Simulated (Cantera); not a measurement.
Charge: 1 mol acetone, 0.011 mol O2, 1.1 mol H2, equilibrated at 1148 K and 24.0 bar.

Cantera equilibrium calculation (NASA polynomials, part measured and part estimated; ideal gas, pure solids and liquids). The feed counts by its element totals alone. The numbers say what is thermodynamically allowed, not how fast it happens.

| species | before | after |
|---|---|---|
| H2 | 0.572 | 0.769 |
| CO | 0.134 | 0.201 |
| CH4 | 0.187 | 0.0258 |
| H2O | 0.0886 | 0.00381 |
| CO2 | 0.0176 | 0.000343 |
| C2H2 (acetylene) | 2.13e-8 | 1.62e-5 |
| C2H6 | 3.37e-5 | 3.90e-6 |
| C2H4 | 8.33e-6 | 4.17e-5 |
| C(graphite), mol | 1.66 | 1.87 |
Gas species are given as mole fractions.

Problem. Name the change that produced these shifts.
A) acetone replaced by C2H6
B) temperature from 1148 K to 2698 K
C) temperature from 1148 K to 1575 K
D) acetone replaced by toluene

Solution. C, temperature from 1148 K to 1575 K
